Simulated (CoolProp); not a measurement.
A single-stage vapour-compression cycle with the fluid: evaporating at 221.15 K (dew point), condensing at 279.15 K (bubble point), superheat 0 K, subcooling 2 K, compressor efficiency 0.75, no pressure losses. The same conditions are run with several fluids, on thermodynamics alone (safety and materials aside).

Model: reference Helmholtz-energy equation of state of each fluid (propane: Lemmon 2009; CHF3 (R23): Penoncello 2003; hydrogen sulfide: Lemmon 2006; R143a: Lemmon and Jacobsen 2000; R1234yf: Lemmon 2022; R13: Platzer 1990), in CoolProp. The equations of Platzer and Polt are older, rougher fits.

```csv
fluid,cooling COP,pressure ratio,discharge temperature (K),refrigerating effect (kJ/kg),volumetric capacity (kJ/m³)
propane,2.28,8.86,315.5,304,480
CHF3 (R23),1.88,6.63,335.4,128,2410
hydrogen sulfide,2.23,8.09,414.2,422,1220
R143a,2.19,9.25,311.5,151,581
R1234yf,2.18,11.5,297.4,123,260
R13,1.82,5.91,308.9,73.1,1800
```
